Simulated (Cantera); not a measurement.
Standard-state values (1 bar) from the NASA 1993 polynomials, evaluated with Cantera. Values are per mole of reaction as written; species without (g) are pure solids or liquids, kept so even where they would boil at 1 bar.

Cs + H2O(g) → CsOH + H(g), with ΔH° = 43.1 kJ and ΔS° = -60.5 J/K at 300 K.

Q: How far is the shortcut ΔG° ≈ ΔH°(300 K) − T·ΔS°(300 K) from the full temperature-dependent value at 848, 873, 898, 923, 948, 973, 998, 1023, 1048 K?

A: 
| T (K) | shortcut (kJ) | full (kJ) | difference (kJ) | difference in log10 K | condensed phases |
|---|---|---|---|---|---|
| 848 | 94.4 | 80.1 | 14.3 | -0.88 | Cs(l), CsOH(l) |
| 873 | 95.9 | 80.4 | 15.5 | -0.93 | Cs(l), CsOH(l) |
| 898 | 97.4 | 80.6 | 16.8 | -0.98 | Cs(l), CsOH(l) |
| 923 | 98.9 | 80.8 | 18.1 | -1.03 | Cs(l), CsOH(l) |
| 948 | 100.5 | 81.0 | 19.5 | -1.07 | Cs(l), CsOH(l) |
| 973 | 102.0 | 81.1 | 20.8 | -1.12 | Cs(l), CsOH(l) |
| 998 | 103.5 | 81.3 | 22.2 | -1.16 | Cs(l), CsOH(l) |
| 1023 | 105.0 | 81.4 | 23.6 | -1.21 | Cs(l), CsOH(l) |
| 1048 | 106.5 | 81.5 | 25.0 | -1.25 | Cs(l), CsOH(l) |
The shortcut ignores heat capacities and the phase changes listed.
